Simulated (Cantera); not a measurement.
Cantera with NASA thermochemical tables; ideal gases at 1 bar, condensed phases pure. Values are per mole of reaction as written; species without (g) are pure solids or liquids, kept so even where they would boil at 1 bar. TiC: taken at fixed stoichiometry.

3 O2(g) + 8 TiO(g) ⇌ 2 Ti4O7, with ΔH° = -7244.2 kJ and ΔS° = -2085.2 J/K at 300 K.

**Question.** How far is the shortcut ΔG° ≈ ΔH°(300 K) − T·ΔS°(300 K) from the full temperature-dependent value at 1900, 1975, 2050, 2125, 2200, 2275, 2350, 2425, 2500, 2575, 2650 K?

**Answer.** 
| T (K) | shortcut (kJ) | full (kJ) | difference (kJ) | difference in log10 K | condensed phases |
|---|---|---|---|---|---|
| 1900 | -3282.2 | -3562.3 | 280.1 | -7.70 | Ti4O7(s) |
| 1975 | -3125.8 | -3434.3 | 308.5 | -8.16 | Ti4O7(l) |
| 2050 | -2969.4 | -3318.8 | 349.3 | -8.90 | Ti4O7(l) |
| 2125 | -2813.1 | -3204.1 | 391.0 | -9.61 | Ti4O7(l) |
| 2200 | -2656.7 | -3090.2 | 433.6 | -10.29 | Ti4O7(l) |
| 2275 | -2500.3 | -2977.1 | 476.9 | -10.95 | Ti4O7(l) |
| 2350 | -2343.9 | -2864.8 | 520.9 | -11.58 | Ti4O7(l) |
| 2425 | -2187.5 | -2753.2 | 565.8 | -12.19 | Ti4O7(l) |
| 2500 | -2031.1 | -2642.4 | 611.3 | -12.77 | Ti4O7(l) |
| 2575 | -1874.7 | -2532.2 | 657.5 | -13.34 | Ti4O7(l) |
| 2650 | -1718.3 | -2422.7 | 704.4 | -13.88 | Ti4O7(l) |
The shortcut ignores heat capacities and the phase changes listed.
